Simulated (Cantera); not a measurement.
An adiabatic, constant-volume homogeneous reactor starts with 6.82 % C2H4, 11.4 % O2, 81.8 % N2, equivalence ratio 1.8, at 1075 K and 1.00 bar.

Model: GRI-Mech 3.0 (53 species, 325 reactions), integrated in Cantera. GRI-Mech 3.0 was tuned for natural gas; its chemistry of ethylene as a main component is partial and can be far from experiment.

### Question
Predict: time of steepest temperature rise; temperature at 0.500 s; equilibrium temperature; x(O2) at 0.500 s; x(N2O) at 0.500 s; x(H2) at 0.500 s.

### Answer
| Item | Result |
|---|---|
| time of steepest temperature rise | 31.5 ms |
| temperature at 0.500 s | 2415 K |
| equilibrium temperature | 2415 K |
| x(O2) at 0.500 s | 7.18e-6 (gas-phase equilibrium 7.18e-6) |
| x(N2O) at 0.500 s | 9.54e-9 (gas-phase equilibrium 9.54e-9) |
| x(H2) at 0.500 s | 0.0594 (gas-phase equilibrium 0.0594) |
